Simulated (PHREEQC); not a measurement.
Part of a PHREEQC output (ion-association model, wateq4f.dat) (species under 1e-09 mol/kgw left out):

```
Initial solution 1.

-----------------------------Solution composition------------------------------

	Elements           Molality       Moles

	Mn(2)             4.500e-03   4.500e-03
	Na                4.400e-03   4.400e-03
	S(6)              2.045e-01   2.045e-01
	Zn                2.000e-01   2.000e-01

----------------------------Description of solution----------------------------

                                       pH  =   6.911      Charge balance
                                       pe  =   4.000
                        Activity of water  =   0.995
                 Ionic strength (mol/kgw)  =   3.644e-01
                       Mass of water (kg)  =   1.000e+00
                 Total alkalinity (eq/kg)  =   4.400e-03
                       Temperature (°C)  =  67.00
                  Electrical balance (eq)  =   1.552e-13
 Percent error, 100*(Cat-|An|)/(Cat+|An|)  =   0.00
                               Iterations  =   9
                                  Total H  = 1.110168e+02
                                  Total O  = 5.632862e+01

----------------------------Distribution of species----------------------------

                                               Log       Log       Log    mole V
   Species          Molality    Activity  Molality  Activity     Gamma  cm³/mol

   OH-             1.695e-06   1.080e-06    -5.771    -5.967    -0.196     (0)
   H+              1.611e-07   1.226e-07    -6.793    -6.911    -0.118      0.00
   H2O             5.551e+01   9.954e-01     1.744    -0.002     0.000     18.39
Mn(2)         4.500e-03
   MnSO4           2.350e-03   2.556e-03    -2.629    -2.592     0.036     (0)
   Mn+2            2.146e-03   5.342e-04    -2.668    -3.272    -0.604     (0)
   MnOH+           3.285e-06   2.240e-06    -5.483    -5.650    -0.166     (0)
Na            4.400e-03
   Na+             4.056e-03   2.822e-03    -2.392    -2.549    -0.157     (0)
   NaSO4-          3.441e-04   2.382e-04    -3.463    -3.623    -0.160     (0)
S(6)          2.045e-01
   ZnSO4           8.150e-02   8.863e-02    -1.089    -1.052     0.036     (0)
   SO4-2           6.372e-02   1.333e-02    -1.196    -1.875    -0.679     (0)
   Zn(SO4)2-2      2.829e-02   7.234e-03    -1.548    -2.141    -0.592     (0)
   MnSO4           2.350e-03   2.556e-03    -2.629    -2.592     0.036     (0)
   NaSO4-          3.441e-04   2.382e-04    -3.463    -3.623    -0.160     (0)
   HSO4-           6.770e-07   4.524e-07    -6.169    -6.344    -0.175     (0)
Zn            2.000e-01
   Zn+2            8.583e-02   2.136e-02    -1.066    -1.670    -0.604     (0)
   ZnSO4           8.150e-02   8.863e-02    -1.089    -1.052     0.036     (0)
   Zn(SO4)2-2      2.829e-02   7.234e-03    -1.548    -2.141    -0.592     (0)
   ZnOH+           4.363e-03   3.103e-03    -2.360    -2.508    -0.148     (0)
   Zn(OH)2         1.629e-05   1.771e-05    -4.788    -4.752     0.036     (0)

------------------------------Saturation indices-------------------------------

  Phase               SI** log IAP   log K(340 K,   1 atm)

  Bianchite        -1.78     -3.56   -1.78  ZnSO4:6H2O
  Birnessite      -11.23     32.37   43.60  MnO2
  Goslarite        -1.90     -3.56   -1.66  ZnSO4:7H2O
  H2(g)           -21.82    -25.13   -3.31  H2
  H2O(g)           -0.56     -0.00    0.56  H2O
  Hausmannite       1.54     53.47   51.92  Mn3O4
  Manganite        -3.88     21.46   25.34  MnOOH
  Mirabilite       -7.60     -6.99    0.60  Na2SO4:10H2O
  MnSO4            -6.42     -5.15    1.27  MnSO4
  Nsutite         -10.19     32.37   42.56  MnO2
  O2(g)           -27.16    -30.24   -3.08  O2
  Pyrochroite      -4.65     10.55   15.20  Mn(OH)2
  Pyrolusite       -3.12     32.37   35.49  MnO2
  Thenardite       -6.74     -6.97   -0.23  Na2SO4
  Zincite(c)        2.99     12.15    9.16  ZnO
  Zincosite        -4.82     -3.55    1.27  ZnSO4
  Zn(OH)2-a        -0.30     12.15   12.45  Zn(OH)2
  Zn(OH)2-b         0.40     12.15   11.75  Zn(OH)2
  Zn(OH)2-c        -0.05     12.15   12.20  Zn(OH)2
  Zn(OH)2-e         0.65     12.15   11.50  Zn(OH)2
  Zn(OH)2-g         0.44     12.15   11.71  Zn(OH)2
  Zn2(OH)2SO4       1.10      8.60    7.50  Zn2(OH)2SO4
  Zn3O(SO4)2       -8.35      5.06   13.41  ZnO:2ZnSO4
  Zn4(OH)6SO4       4.50     32.90   28.40  Zn4(OH)6SO4
  ZnMetal         -32.10     -9.67   22.43  Zn
  ZnO(a)            0.84     12.15   11.31  ZnO
  ZnSO4:H2O        -2.01     -3.55   -1.53  ZnSO4:H2O

**For a gas, SI = log10(fugacity). Fugacity = pressure * phi / 1 atm.
  For ideal gases, phi = 1.
```

Task: What share of the Na does its main species hold, and what mean charge does dissolved Na carry?

Result: Na+ holds 92 % of the Na; over all its species the charge per Na is 0.84.

No solid was allowed to form. Saturation is exceeded, for instance for Zincite(c) (slow to form); the values hold only as long as no solid forms. Species that the database lacks are ignored. Away from 25 °C the constants follow the database's enthalpies or fits; those with neither stay at their 25 °C values. Rows of some solids may be left out of the saturation table. The pe isn't typed and stays at its default of 4, so the indices of metals, sulfur and redox gases mean little. Solids whose constants lack an enthalpy keep their 25 °C log K in the table.
